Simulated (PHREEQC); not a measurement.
# Copper plating or etch bath

Make-up at 25 °C: 0.0021 mol CuCl2, 0.00053 mol HNO3 and 8.2e-05 mol Na2SO4 per kg of water. It is in equilibrium with CO2 at log p = -3.5 (atm). Otherwise closed; pH follows from the charge balance.

Equilibrium calculation in PHREEQC: ion-association model, wateq4f.dat.

Question: Give the saturation index SI = log(IAP/K) of Cu(OH)2 (Cu(OH)2), Chalcanthite (CuSO4:5H2O), before anything precipitates. Which could form?

Answer: Cu(OH)2 -4.85; Chalcanthite -4.52. All of them are undersaturated. (pH 3.31.)
